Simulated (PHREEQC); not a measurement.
Part of a PHREEQC output (ion-association model, wateq4f.dat) (species under 1e-09 mol/kgw left out):

```
Initial solution 1.

-----------------------------Solution composition------------------------------

	Elements           Molality       Moles

	Mn(2)             4.350e-01   4.350e-01
	S(6)              4.350e-01   4.350e-01

----------------------------Description of solution----------------------------

                                       pH  =   5.911      Charge balance
                                       pe  =   4.000
                        Activity of water  =   0.990
                 Ionic strength (mol/kgw)  =   6.687e-01
                       Mass of water (kg)  =   1.000e+00
                 Total alkalinity (eq/kg)  =   2.677e-13
                       Temperature (°C)  =  59.00
                  Electrical balance (eq)  =  -1.687e-09
 Percent error, 100*(Cat-|An|)/(Cat+|An|)  =  -0.00
                               Iterations  =  10
                                  Total H  = 1.110125e+02
                                  Total O  = 5.724623e+01

----------------------------Distribution of species----------------------------

                                               Log       Log       Log    mole V
   Species          Molality    Activity  Molality  Activity     Gamma  cm³/mol

   H+              1.653e-06   1.229e-06    -5.782    -5.911    -0.129      0.00
   OH-             1.197e-07   7.087e-08    -6.922    -7.150    -0.228     (0)
   H2O             5.551e+01   9.898e-01     1.744    -0.004     0.000     18.31
Mn(2)         4.350e-01
   MnSO4           2.678e-01   3.124e-01    -0.572    -0.505     0.067     (0)
   Mn+2            1.672e-01   3.534e-02    -0.777    -1.452    -0.675     (0)
   MnOH+           1.358e-05   8.805e-06    -4.867    -5.055    -0.188     (0)
S(6)          4.350e-01
   MnSO4           2.678e-01   3.124e-01    -0.572    -0.505     0.067     (0)
   SO4-2           1.672e-01   2.777e-02    -0.777    -1.556    -0.780     (0)
   HSO4-           1.205e-05   7.607e-06    -4.919    -5.119    -0.200     (0)

------------------------------Saturation indices-------------------------------

  Phase               SI** log IAP   log K(332 K,   1 atm)

  Birnessite      -13.42     30.18   43.60  MnO2
  H2(g)           -19.82    -23.10   -3.28  H2
  H2O(g)           -0.72     -0.00    0.72  H2O
  Hausmannite      -2.57     50.91   53.48  Mn3O4
  Manganite        -5.07     20.27   25.34  MnOOH
  MnSO4            -4.52     -3.01    1.51  MnSO4
  Nsutite         -12.38     30.18   42.56  MnO2
  O2(g)           -33.27    -36.33   -3.06  O2
  Pyrochroite      -4.84     10.36   15.20  Mn(OH)2
  Pyrolusite       -6.31     30.18   36.49  MnO2

**For a gas, SI = log10(fugacity). Fugacity = pressure * phi / 1 atm.
  For ideal gases, phi = 1.
```

Question: What share of the Mn does its main species hold, and what mean charge does dissolved Mn carry?

Answer: MnSO4 holds 62 % of the Mn; over all its species the charge per Mn is 0.77.

No solid was allowed to form. At this temperature some constants are extrapolated from 25 °C, and those without enthalpy data are left unchanged. Rows of some solids may be left out of the saturation table. The pe isn't typed and stays at its default of 4, so the indices of metals, sulfur and redox gases mean little. Solids whose constants lack an enthalpy keep their 25 °C log K in the table.
